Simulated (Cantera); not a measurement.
A freely propagating, adiabatic, planar premixed flame of C₂H₆ : O₂ : N₂ = 1 : 4.12 : 18.1 (molar parts), unburnt at 325 K and 101000 Pa; mixture-averaged transport, grid criteria slope 0.08 and curve 0.16, no radiation.

Model: GRI-Mech 3.0 (53 species, 325 reactions), integrated in Cantera. Burning velocities carry a grid error of a few per cent, more on coarse grids.

Task: How do the results move with these cheaper or finer settings: unity-Lewis-number transport; multicomponent transport; multicomponent+Soret transport; grid criteria slope 0.5, curve 1; grid criteria slope 0.25, curve 0.5; grid criteria slope 0.03, curve 0.06?

Result: 
| setting | laminar burning velocity | thermal thickness | peak x(CH₂) | peak x(CH₂CO) | grid points |
|---|---|---|---|---|---|
| as above | 28.7 cm/s | 0.519 mm | 1.92e-5 | 0.000581 | 139 |
| unity-Lewis-number transport | 23.6 cm/s | 0.573 mm | 1.88e-5 | 0.000397 | 141 |
| multicomponent transport | 29.0 cm/s | 0.525 mm | 1.94e-5 | 0.000586 | 139 |
| multicomponent+Soret transport | 28.6 cm/s | 0.527 mm | 1.92e-5 | 0.000592 | 140 |
| grid criteria slope 0.5, curve 1 | 32.8 cm/s | 0.553 mm | 1.96e-5 | 0.000579 | 33 |
| grid criteria slope 0.25, curve 0.5 | 30.1 cm/s | 0.531 mm | 1.94e-5 | 0.000578 | 57 |
| grid criteria slope 0.03, curve 0.06 | 28.1 cm/s | 0.519 mm | 1.89e-5 | 0.000582 | 330 |
The base run took about 14 core-seconds (a rough figure).
Unity Lewis numbers drop preferential diffusion, which matters most where H2 and H carry the flame; Soret adds thermal diffusion.
